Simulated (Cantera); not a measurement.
A Cantera script and what it prints.

```python
import numpy as np
import cantera as ct

gas_names = """
    ALCL3 N2 ALCL HCL NH3 AL N
""".split()
cond_names = """
    NH4CL(a) NH4CL(b)
""".split()


# ... load() reads the species with a 1 bar reference pressure and builds the phases ...
species = {s.name: s for s in load("nasa_gas.yaml", gas_names) + load("nasa_condensed.yaml", cond_names)}
# Each term lists the table entries of one substance; the one whose range holds T is used.
reactions = {
    '3 AlCl3(g) + 2 NH4Cl = N2(g) + 3 AlCl(g) + 8 HCl(g)':
        [(-3, ['ALCL3']), (-2, ['NH4CL(a)', 'NH4CL(b)']), (1, ['N2']), (3, ['ALCL']), (8, ['HCL'])],
    'AlCl3(g) + 4 NH3(g) = 3 NH4Cl + Al(g) + N(g)':
        [(-1, ['ALCL3']), (-4, ['NH3']), (3, ['NH4CL(a)', 'NH4CL(b)']), (1, ['AL']), (1, ['N'])],
}


def pick(names, T):
    return next(species[n] for n in names if species[n].thermo.min_temp <= T <= species[n].thermo.max_temp)


results = []
for label, terms in reactions.items():
    print(label)
    print("     T/K   dH/kJ  dS/(J/K)   dG/kJ   log10 K")
    for T in [350, 400, 450, 500, 550, 600, 650, 700, 750]:
        used = [(nu, pick(names, T)) for nu, names in terms]
        dH = sum(nu * s.thermo.h(T) for nu, s in used) / 1e6
        dS = sum(nu * s.thermo.s(T) for nu, s in used) / 1e3
        dG = dH - T * dS / 1e3
        logK = -dG * 1e6 / (ct.gas_constant * T * np.log(10))
        results.append((label, T, dH, dS, dG, logK, [s.name for _, s in used]))
        print(f"{T:8g} {dH:8.1f} {dS:8.1f} {dG:8.1f} {logK:8.2f}")
```

It prints:

```
3 AlCl3(g) + 2 NH4Cl = N2(g) + 3 AlCl(g) + 8 HCl(g)
     T/K   dH/kJ  dS/(J/K)   dG/kJ   log10 K
     350   1488.3   1231.9   1057.1  -157.76
     400   1485.6   1224.7    995.7  -130.02
     450   1481.9   1216.1    934.7  -108.49
     500   1471.8   1194.1    874.7   -91.38
     550   1469.4   1189.5    815.1   -77.41
     600   1466.4   1184.3    755.8   -65.80
     650   1462.9   1178.7    696.7   -55.99
     700   1458.8   1172.7    637.9   -47.60
     750   1454.3   1166.5    579.4   -40.36
AlCl3(g) + 4 NH3(g) = 3 NH4Cl + Al(g) + N(g)
     T/K   dH/kJ  dS/(J/K)   dG/kJ   log10 K
     350    632.0   -467.4    795.6  -118.74
     400    637.7   -452.5    818.6  -106.90
     450    644.1   -437.4    840.9   -97.61
     500    659.7   -403.5    861.4   -89.99
     550    663.3   -396.7    881.4   -83.71
     600    667.3   -389.6    901.1   -78.45
     650    671.9   -382.3    920.4   -73.96
     700    676.9   -374.8    939.3   -70.09
     750    682.5   -367.1    957.9   -66.71
```

Source: NASA polynomial tables (part measured, part estimated), evaluated in Cantera. Condensed species are held in their standard states even where they would react or evaporate.
